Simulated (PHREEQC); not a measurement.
PHREEQC input (ion-association model, wateq4f.dat):

```
SOLUTION 1
  temp 25
  units mmol/kgw
  pH 7 charge
  Na 46.8
  B 16
  C(4) 22
END
```

Output (species under 1e-08 mol/kgw left out):

```
Initial solution 1.

-----------------------------Solution composition------------------------------

	Elements           Molality       Moles

	B                 1.600e-02   1.600e-02
	C(4)              2.200e-02   2.200e-02
	Na                4.680e-02   4.680e-02

----------------------------Description of solution----------------------------

                                       pH  =   9.939      Charge balance
                                       pe  =   4.000
                        Activity of water  =   0.999
                 Ionic strength (mol/kgw)  =   5.153e-02
                       Mass of water (kg)  =   1.000e+00
                 Total alkalinity (eq/kg)  =   4.680e-02
                       Total CO2 (mol/kg)  =   2.200e-02
                       Temperature (°C)  =  25.00
                  Electrical balance (eq)  =  -1.386e-15
 Percent error, 100*(Cat-|An|)/(Cat+|An|)  =  -0.00
                               Iterations  =   8
                                  Total H  = 1.110578e+02
                                  Total O  = 5.562032e+01

----------------------------Distribution of species----------------------------

                                               Log       Log       Log    mole V
   Species          Molality    Activity  Molality  Activity     Gamma  cm³/mol

   OH-             1.074e-04   8.695e-05    -3.969    -4.061    -0.092     (0)
   H2O             5.551e+01   9.986e-01     1.744    -0.001     0.000     18.07
B             1.600e-02
   H2BO3-          1.382e-02   1.104e-02    -1.859    -1.957    -0.098     (0)
   H3BO3           2.180e-03   2.206e-03    -2.662    -2.656     0.005     (0)
C(4)          2.200e-02
   HCO3-           1.094e-02   9.049e-03    -1.961    -2.043    -0.083     (0)
   CO3-2           7.894e-03   3.691e-03    -2.103    -2.433    -0.330     (0)
   NaCO3-          2.980e-03   2.464e-03    -2.526    -2.608    -0.083     (0)
   NaHCO3          1.803e-04   1.825e-04    -3.744    -3.739     0.005     (0)
   CO2             2.315e-06   2.342e-06    -5.636    -5.630     0.005     (0)
Na            4.680e-02
   Na+             4.364e-02   3.586e-02    -1.360    -1.445    -0.085     (0)
   NaCO3-          2.980e-03   2.464e-03    -2.526    -2.608    -0.083     (0)
   NaHCO3          1.803e-04   1.825e-04    -3.744    -3.739     0.005     (0)

------------------------------Saturation indices-------------------------------

  Phase               SI** log IAP   log K(298 K,   1 atm)

  CO2(g)           -4.16     -5.63   -1.47  CO2
  H2(g)           -27.88    -31.03   -3.15  H2
  H2O(g)           -1.51     -0.00    1.51  H2O
  Nahcolite        -2.94     -3.49   -0.55  NaHCO3
  Natron           -4.02     -5.33   -1.31  Na2CO3:10H2O
  O2(g)           -27.43    -30.32   -2.89  O2
  Thermonatrite    -5.45     -5.32    0.12  Na2CO3:H2O
  Trona            -8.02     -8.81   -0.80  NaHCO3:Na2CO3:2H2O

**For a gas, SI = log10(fugacity). Fugacity = pressure * phi / 1 atm.
  For ideal gases, phi = 1.
```

Precipitation was switched off in this run. Rows of some solids may be left out of the saturation table. The pe isn't typed and stays at its default of 4, so the indices of metals, sulfur and redox gases mean little.
